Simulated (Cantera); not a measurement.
## Reactions in the system H-Li-O

Standard-state values (1 bar) from the NASA 1993 polynomials, evaluated with Cantera. Values are per mole of reaction as written; species without (g) are pure solids or liquids, kept so even where they would boil at 1 bar.

H2O(g) + Li = H(g) + LiOH

```json
[
 {"T (K)": "300", "ΔH° (kJ)": "-25.1", "ΔS° (J/K)": "-60.2", "ΔG° (kJ)": "-7.0", "log10 K": "1.22", "condensed phases": "Li(s), LiOH(s)"},
 {"T (K)": "998", "ΔH° (kJ)": "11.8", "ΔS° (J/K)": "-9.7", "ΔG° (kJ)": "21.5", "log10 K": "-1.12", "condensed phases": "Li(l), LiOH(l)"},
 {"T (K)": "1023", "ΔH° (kJ)": "12.8", "ΔS° (J/K)": "-8.8", "ΔG° (kJ)": "21.7", "log10 K": "-1.11", "condensed phases": "Li(l), LiOH(l)"},
 {"T (K)": "1048", "ΔH° (kJ)": "13.7", "ΔS° (J/K)": "-7.9", "ΔG° (kJ)": "21.9", "log10 K": "-1.09", "condensed phases": "Li(l), LiOH(l)"},
 {"T (K)": "1073", "ΔH° (kJ)": "14.6", "ΔS° (J/K)": "-7.0", "ΔG° (kJ)": "22.1", "log10 K": "-1.08", "condensed phases": "Li(l), LiOH(l)"},
 {"T (K)": "1098", "ΔH° (kJ)": "15.5", "ΔS° (J/K)": "-6.1", "ΔG° (kJ)": "22.3", "log10 K": "-1.06", "condensed phases": "Li(l), LiOH(l)"},
 {"T (K)": "1123", "ΔH° (kJ)": "16.4", "ΔS° (J/K)": "-5.3", "ΔG° (kJ)": "22.4", "log10 K": "-1.04", "condensed phases": "Li(l), LiOH(l)"},
 {"T (K)": "1148", "ΔH° (kJ)": "17.3", "ΔS° (J/K)": "-4.5", "ΔG° (kJ)": "22.5", "log10 K": "-1.03", "condensed phases": "Li(l), LiOH(l)"},
 {"T (K)": "1173", "ΔH° (kJ)": "18.2", "ΔS° (J/K)": "-3.8", "ΔG° (kJ)": "22.6", "log10 K": "-1.01", "condensed phases": "Li(l), LiOH(l)"}
]
```

H2(g) + 2 Li2O = H2O2(g) + 4 Li(g)

```tsv
T (K)	ΔH° (kJ)	ΔS° (J/K)	ΔG° (kJ)	log10 K
300	1698.3	583.0	1523.4	-265.24
998	1669.8	538.8	1132.1	-59.25
1023	1667.7	537.6	1117.8	-57.07
1048	1666.2	536.1	1104.4	-55.04
1073	1664.8	534.7	1091.0	-53.11
1098	1663.2	533.3	1077.6	-51.26
1123	1661.7	532.0	1064.3	-49.50
1148	1660.1	530.6	1051.0	-47.82
1173	1658.5	529.2	1037.8	-46.21
```
